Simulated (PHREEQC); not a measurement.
## Acid mine or pickling water

Model water analysis in mg/kgw, 20 °C, pH 2.34, pe 8.1:

| constituent | mg/kgw |
|---|---|
| Na | 274 |
| K | 160 |
| Ca | 29.7 |
| Mg | 107 |
| Cl | 309 |
| S(6) as SO4 | 1300 |
| Cu(2) | 21.7 |
| B | 0.491 |
| Sr | 5.88 |

Cl is adjusted to close the charge balance.
Valence states are taken as typed.

Equilibrium calculation in PHREEQC: ion-association model, phreeqc.dat.

Each row changes one thing in this solution. No solid was allowed to form.

```csv
case,ionic strength (mol/kgw),SO4-2 (mol/kgw),Mg+2 (mol/kgw),HSO4- (mol/kgw),MgSO4 (mol/kgw),Ca+2 (mol/kgw),SI of Celestite (SrSO4),SI of Gypsum (CaSO4:2H2O)
as made,0.0416,0.00926,0.00300,0.00217,0.00140,0.000531,-0.34,-1.34
Na from 274 to 137 mg/kgw,0.0354,0.00922,0.00292,0.00223,0.00148,0.000519,-0.31,-1.32
all concentrations times 2 at the same typed pH,0.0745,0.0179,0.00531,0.00368,0.00349,0.000957,+0.07,-0.94
B from 0.491 to 1.47 mg/kgw,0.0416,0.00926,0.00300,0.00217,0.00140,0.000531,-0.34,-1.34
```

Species that the database lacks are ignored. Some of these states are supersaturated (in Celestite, for instance).
